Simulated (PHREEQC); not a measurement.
PHREEQC input (ion-association model, wateq4f.dat):

```
SOLUTION 1
  temp 25
  units mmol/kgw
  pH 7 charge
  As(3) 2.6
  N(-3) 1.4
END
```

Output:

```
Initial solution 1.

-----------------------------Solution composition------------------------------

	Elements           Molality       Moles

	As(3)             2.600e-03   2.600e-03
	N(-3)             1.400e-03   1.400e-03

----------------------------Description of solution----------------------------

                                       pH  =   8.904      Charge balance
                                       pe  =   4.000
                        Activity of water  =   1.000
                 Ionic strength (mol/kgw)  =   9.713e-04
                       Mass of water (kg)  =   1.000e+00
                 Total alkalinity (eq/kg)  =   1.400e-03
                       Temperature (°C)  =  25.00
                  Electrical balance (eq)  =  -2.676e-14
 Percent error, 100*(Cat-|An|)/(Cat+|An|)  =  -0.00
                               Iterations  =   7
                                  Total H  = 1.110245e+02
                                  Total O  = 5.551403e+01

----------------------------Distribution of species----------------------------

                                               Log       Log       Log    mole V
   Species          Molality    Activity  Molality  Activity     Gamma  cm³/mol

   OH-             8.318e-06   8.029e-06    -5.080    -5.095    -0.015     (0)
   H+              1.289e-09   1.247e-09    -8.890    -8.904    -0.015      0.00
   H2O             5.551e+01   9.999e-01     1.744    -0.000     0.000     18.07
As(3)         2.600e-03
   H3AsO3          1.637e-03   1.637e-03    -2.786    -2.786     0.000     (0)
   H2AsO3-         9.630e-04   9.298e-04    -3.016    -3.032    -0.015     (0)
   HAsO3-2         1.713e-09   1.488e-09    -8.766    -8.827    -0.061     (0)
   H4AsO3+         1.048e-12   1.011e-12   -11.980   -11.995    -0.015     (0)
   AsO3-3          3.268e-16   2.381e-16   -15.486   -15.623    -0.137     (0)
H(0)          2.200e-29
   H2              1.100e-29   1.100e-29   -28.959   -28.958     0.000     (0)
N(-3)         1.400e-03
   NH4+            9.713e-04   9.378e-04    -3.013    -3.028    -0.015     (0)
   NH3             4.287e-04   4.287e-04    -3.368    -3.368     0.000     (0)
O(0)          6.883e-35
   O2              3.442e-35   3.442e-35   -34.463   -34.463     0.000     (0)

------------------------------Saturation indices-------------------------------

  Phase               SI** log IAP   log K(298 K,   1 atm)

  Arsenolite       -4.19     -5.57   -1.38  As2O3
  As_native       -28.97    -41.50  -12.53  As
  Claudetite       -4.23     -5.57   -1.34  As2O3
  H2(g)           -25.81    -28.96   -3.15  H2
  H2O(g)           -1.51     -0.00    1.51  H2O
  NH3(g)           -5.14     -3.37    1.77  NH3
  O2(g)           -31.57    -34.46   -2.89  O2

**For a gas, SI = log10(fugacity). Fugacity = pressure * phi / 1 atm.
  For ideal gases, phi = 1.
```

Precipitation was switched off in this run. Complexes and solids missing from the database can't appear. Rows of some solids may be left out of the saturation table. The pe isn't typed and stays at its default of 4, so the indices of metals, sulfur and redox gases mean little.
